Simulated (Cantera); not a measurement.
Cantera run:

```python
import numpy as np
import cantera as ct

gas_names = [...]  # 151 gases of nasa_gas.yaml made of C, H, N, O, Si
cond_names = """
    C(gr) C6H6(L) C7H8(L) C8H18(L),n-octa H2O(s) H2O(L) Si(cr) Si(L) SiC(b) SiO2(Lqz) SiO2(hqz) SiO2(L)
    Si2N2O(s) Si3N4(a)
""".split()


# ... load() reads the species with a 1 bar reference pressure and builds the phases ...
atoms = {
    'Si3N4': {'Si': 3, 'N': 4},
    'CO2': {'C': 1, 'O': 2},
    'H2': {'H': 2},
}
top_T = {'C(gr)': 4500, 'SiC(b)': 3050, 'Si2N2O(s)': 2100, 'Si3N4(a)': 2400}  # K; cautious upper limits of use, not melting points


# ... equilibrate(T, P, feed) seeds the gas with the atoms and calls Mixture.equilibrate('TP', solver="vcs", rtol=1e-11, max_steps=5000) ...
results = []
P = 100000  # Pa
for T in [975, 1050, 1125, 1200, 1275, 1350, 1425, 1500, 1575, 1650, 1725]:
    for m in [0.17, 0.26, 0.4, 0.61, 0.93, 1.4, 2.2, 3.3]:
        feed = {'Si3N4': 1, 'CO2': m, 'H2': 29}  # mol
        mix = equilibrate(T, P, feed)
        results.append((T, P, feed, dict(zip(mix.species_names, mix.species_moles))))

for T, P, feed, n in results:
    print(f"{T:7g} {feed['CO2']:10.4g}  " + (" + ".join(c for c in cond_names if n.get(c, 0) > 1e-12) or "gas only"))
```

It prints:

```
    975       0.17  Si2N2O(s) + Si3N4(a)
    975       0.26  Si2N2O(s) + Si3N4(a)
    975        0.4  Si2N2O(s) + Si3N4(a)
    975       0.61  Si2N2O(s) + Si3N4(a)
    975       0.93  SiO2(hqz) + Si2N2O(s)
    975        1.4  SiO2(hqz) + Si2N2O(s)
    975        2.2  SiO2(hqz) + Si2N2O(s)
    975        3.3  C(gr) + SiO2(hqz)
   1050       0.17  Si2N2O(s) + Si3N4(a)
   1050       0.26  Si2N2O(s) + Si3N4(a)
   1050        0.4  Si2N2O(s) + Si3N4(a)
   1050       0.61  Si2N2O(s) + Si3N4(a)
   1050       0.93  SiO2(hqz) + Si2N2O(s)
   1050        1.4  C(gr) + SiO2(hqz) + Si2N2O(s)
   1050        2.2  C(gr) + SiO2(hqz) + Si2N2O(s)
   1050        3.3  C(gr) + SiO2(hqz)
   1125       0.17  Si2N2O(s) + Si3N4(a)
   1125       0.26  Si2N2O(s) + Si3N4(a)
   1125        0.4  Si2N2O(s) + Si3N4(a)
   1125       0.61  Si2N2O(s) + Si3N4(a)
   1125       0.93  C(gr) + SiO2(hqz) + Si2N2O(s)
   1125        1.4  C(gr) + SiO2(hqz) + Si2N2O(s)
   1125        2.2  C(gr) + SiO2(hqz) + Si2N2O(s)
   1125        3.3  C(gr) + SiO2(hqz)
   1200       0.17  Si2N2O(s) + Si3N4(a)
   1200       0.26  Si2N2O(s) + Si3N4(a)
   1200        0.4  Si2N2O(s) + Si3N4(a)
   1200       0.61  C(gr) + Si2N2O(s) + Si3N4(a)
   1200       0.93  C(gr) + SiO2(hqz) + Si2N2O(s)
   1200        1.4  C(gr) + SiO2(hqz) + Si2N2O(s)
   1200        2.2  C(gr) + SiO2(hqz) + Si2N2O(s)
   1200        3.3  C(gr) + SiO2(hqz)
   1275       0.17  Si2N2O(s) + Si3N4(a)
   1275       0.26  Si2N2O(s) + Si3N4(a)
   1275        0.4  C(gr) + Si2N2O(s) + Si3N4(a)
   1275       0.61  C(gr) + Si2N2O(s) + Si3N4(a)
   1275       0.93  C(gr) + SiO2(hqz) + Si2N2O(s)
   1275        1.4  C(gr) + SiO2(hqz) + Si2N2O(s)
   1275        2.2  C(gr) + SiO2(hqz) + Si2N2O(s)
   1275        3.3  C(gr) + SiO2(hqz)
   1350       0.17  SiC(b) + Si2N2O(s) + Si3N4(a)
   1350       0.26  C(gr) + SiC(b) + Si2N2O(s) + Si3N4(a)
   1350        0.4  C(gr) + Si2N2O(s) + Si3N4(a)
   1350       0.61  C(gr) + Si2N2O(s) + Si3N4(a)
   1350       0.93  C(gr) + Si2N2O(s)
   1350        1.4  C(gr) + SiO2(hqz) + Si2N2O(s)
   1350        2.2  C(gr) + SiO2(hqz) + Si2N2O(s)
   1350        3.3  C(gr) + SiO2(hqz) + Si2N2O(s)
   1425       0.17  SiC(b) + Si2N2O(s) + Si3N4(a)
   1425       0.26  SiC(b) + Si2N2O(s) + Si3N4(a)
   1425        0.4  SiC(b) + Si2N2O(s) + Si3N4(a)
   1425       0.61  SiC(b) + Si2N2O(s) + Si3N4(a)
   1425       0.93  C(gr) + Si2N2O(s)
   1425        1.4  Si2N2O(s)
   1425        2.2  C(gr) + SiO2(hqz) + Si2N2O(s)
   1425        3.3  C(gr) + SiO2(hqz) + Si2N2O(s)
   1500       0.17  SiC(b) + Si2N2O(s) + Si3N4(a)
   1500       0.26  SiC(b) + Si2N2O(s) + Si3N4(a)
   1500        0.4  SiC(b) + Si2N2O(s) + Si3N4(a)
   1500       0.61  SiC(b) + Si2N2O(s)
   1500       0.93  C(gr) + Si2N2O(s)
   1500        1.4  C(gr) + Si2N2O(s)
   1500        2.2  SiO2(hqz) + Si2N2O(s)
   1500        3.3  SiO2(hqz) + Si2N2O(s)
   1575       0.17  SiC(b) + Si2N2O(s) + Si3N4(a)
   1575       0.26  SiC(b) + Si2N2O(s) + Si3N4(a)
   1575        0.4  SiC(b) + Si2N2O(s) + Si3N4(a)
   1575       0.61  SiC(b) + Si2N2O(s)
   1575       0.93  C(gr) + Si2N2O(s)
   1575        1.4  C(gr) + Si2N2O(s)
   1575        2.2  SiO2(hqz) + Si2N2O(s)
   1575        3.3  SiO2(hqz) + Si2N2O(s)
   1650       0.17  SiC(b) + Si2N2O(s) + Si3N4(a)
   1650       0.26  SiC(b) + Si2N2O(s) + Si3N4(a)
   1650        0.4  SiC(b) + Si2N2O(s) + Si3N4(a)
   1650       0.61  SiC(b) + Si2N2O(s)
   1650       0.93  C(gr) + SiC(b) + Si2N2O(s)
   1650        1.4  C(gr) + Si2N2O(s)
   1650        2.2  SiO2(hqz) + Si2N2O(s)
   1650        3.3  SiO2(hqz) + Si2N2O(s)
   1725       0.17  SiC(b) + Si2N2O(s) + Si3N4(a)
   1725       0.26  SiC(b) + Si2N2O(s) + Si3N4(a)
   1725        0.4  SiC(b) + Si2N2O(s) + Si3N4(a)
   1725       0.61  SiC(b) + Si2N2O(s)
   1725       0.93  SiC(b) + Si2N2O(s)
   1725        1.4  SiC(b) + Si2N2O(s)
   1725        2.2  SiO2(L) + Si2N2O(s)
   1725        3.3  SiO2(L) + Si2N2O(s)
```

These are equilibrium values from Cantera (NASA tables, ideal gas, pure condensed phases), not measurements of a reactor. Mutual solubility and eutectic melting of coexisting phases are not modelled. The tables hold silica as quartz up to 1696 K and as liquid above; real silica turns to tridymite and cristobalite and melts near 1996 K.
